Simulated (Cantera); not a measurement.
A Cantera script and what it prints.

```python
import numpy as np
import cantera as ct

gas_names = """
    AL2O O
""".split()
cond_names = """
    AL2O3(a) AL2O3(L)
""".split()


# ... load() reads the species with a 1 bar reference pressure and builds the phases ...
species = {s.name: s for s in load("nasa_gas.yaml", gas_names) + load("nasa_condensed.yaml", cond_names)}
# Each term lists the table entries of one substance; the one whose range holds T is used.
reactions = {
    'Al2O3 = Al2O(g) + 2 O(g)':
        [(-1, ['AL2O3(a)', 'AL2O3(L)']), (1, ['AL2O']), (2, ['O'])],
}


def pick(names, T):
    return next(species[n] for n in names if species[n].thermo.min_temp <= T <= species[n].thermo.max_temp)


results = []
for label, terms in reactions.items():
    print(label)
    print("     T/K   dH/kJ  dS/(J/K)   dG/kJ   log10 K")
    for T in [2125, 2225, 2325, 2425, 2525, 2625]:
        used = [(nu, pick(names, T)) for nu, names in terms]
        dH = sum(nu * s.thermo.h(T) for nu, s in used) / 1e6
        dS = sum(nu * s.thermo.s(T) for nu, s in used) / 1e3
        dG = dH - T * dS / 1e3
        logK = -dG * 1e6 / (ct.gas_constant * T * np.log(10))
        results.append((label, T, dH, dS, dG, logK, [s.name for _, s in used]))
        print(f"{T:8g} {dH:8.1f} {dS:8.1f} {dG:8.1f} {logK:8.2f}")
```

Result:

```
Al2O3 = Al2O(g) + 2 O(g)
     T/K   dH/kJ  dS/(J/K)   dG/kJ   log10 K
    2125   1988.6    493.5    939.9   -23.10
    2225   1985.2    492.0    890.6   -20.91
    2325   1981.7    490.4    841.5   -18.90
    2425   1861.9    439.0    797.3   -17.17
    2525   1853.0    435.4    753.6   -15.59
    2625   1844.1    432.0    710.2   -14.13
```

Standard-state values (1 bar) from the NASA 1993 polynomials, evaluated with Cantera. Condensed species are held in their standard states even where they would react or evaporate.
